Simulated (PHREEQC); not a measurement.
PHREEQC input (ion-association model, phreeqc.dat):

```
SOLUTION 1
  temp 90
  units mol/kgw
  pH 7 charge
  Cl 0.0074
  Zn 0.0037
END
```

Output:

```
Initial solution 1.

-----------------------------Solution composition------------------------------

	Elements           Molality       Moles

	Cl                7.400e-03   7.400e-03
	Zn                3.700e-03   3.700e-03

----------------------------Description of solution----------------------------

                                       pH  =   4.940      Charge balance
                                       pe  =   4.000
    Specific Conductance (µS/cm,  90°C)  = 2248
                        Density (g/cm³)  =   0.96576
                               Volume (L)  =   1.03597
                        Activity of water  =   1.000
                 Ionic strength (mol/kgw)  =   1.027e-02
                       Mass of water (kg)  =   1.000e+00
                 Total alkalinity (eq/kg)  =   4.475e-14
                       Temperature (°C)  =  90.00
                  Electrical balance (eq)  =   5.779e-13
 Percent error, 100*(Cat-|An|)/(Cat+|An|)  =   0.00
                               Iterations  =   7
                                  Total H  = 1.110125e+02
                                  Total O  = 5.550623e+01

----------------------------Distribution of species----------------------------

                                               Log       Log       Log    mole V
   Species          Molality    Activity  Molality  Activity     Gamma  cm³/mol

   H+              1.275e-05   1.149e-05    -4.894    -4.940    -0.045      0.00
   OH-             3.870e-08   3.426e-08    -7.412    -7.465    -0.053     -5.07
   H2O             5.551e+01   9.998e-01     1.744    -0.000     0.000     18.66
Cl            7.400e-03
   Cl-             6.987e-03   6.192e-03    -2.156    -2.208    -0.053     16.95
   ZnCl+           4.066e-04   3.607e-04    -3.391    -3.443    -0.052     19.00
   ZnCl2           2.891e-06   2.898e-06    -5.539    -5.538     0.001     36.17
   ZnOHCl          3.662e-08   3.670e-08    -7.436    -7.435     0.001     (0)
   ZnCl3-          3.126e-08   2.773e-08    -7.505    -7.557    -0.052     18.66
   ZnCl4-2         2.093e-10   1.313e-10    -9.679    -9.882    -0.202    146.84
H(0)          1.096e-21
   H2              5.480e-22   5.493e-22   -21.261   -21.260     0.001     28.57
O(0)          4.598e-33
   O2              2.299e-33   2.305e-33   -32.638   -32.637     0.001     33.54
Zn            3.700e-03
   Zn+2            3.278e-03   2.057e-03    -2.484    -2.687    -0.202    -29.01
   ZnCl+           4.066e-04   3.607e-04    -3.391    -3.443    -0.052     19.00
   ZnOH+           1.268e-05   1.124e-05    -4.897    -4.949    -0.052     (0)
   ZnCl2           2.891e-06   2.898e-06    -5.539    -5.538     0.001     36.17
   ZnOHCl          3.662e-08   3.670e-08    -7.436    -7.435     0.001     (0)
   ZnCl3-          3.126e-08   2.773e-08    -7.505    -7.557    -0.052     18.66
   ZnCl4-2         2.093e-10   1.313e-10    -9.679    -9.882    -0.202    146.84
   Zn(OH)2         1.957e-10   1.961e-10    -9.709    -9.707     0.001     (0)
   Zn(OH)3-        6.084e-17   5.397e-17   -16.216   -16.268    -0.052     (0)
   Zn(OH)4-2       1.202e-24   7.443e-25   -23.920   -24.128    -0.208     (0)

------------------------------Saturation indices-------------------------------

  Phase               SI** log IAP   log K(363 K,   1 atm)

  H2(g)           -18.14    -21.26   -3.12  H2
  H2O(g)           -0.16     -0.00    0.16  H2O
  O2(g)           -29.52    -32.64   -3.11  O2
  Zn(OH)2(e)       -4.31      7.19   11.50  Zn(OH)2

**For a gas, SI = log10(fugacity). Fugacity = pressure * phi / 1 atm.
  For ideal gases, phi = 1.
```

Precipitation was switched off in this run. Away from 25 °C the constants follow the database's enthalpies or fits; those with neither stay at their 25 °C values. Rows of some solids may be left out of the saturation table. The pe isn't typed and stays at its default of 4, so the indices of metals, sulfur and redox gases mean little. The printed conductance leaves out ions that have no diffusion coefficient in the database. Solids whose constants lack an enthalpy keep their 25 °C log K in the table.
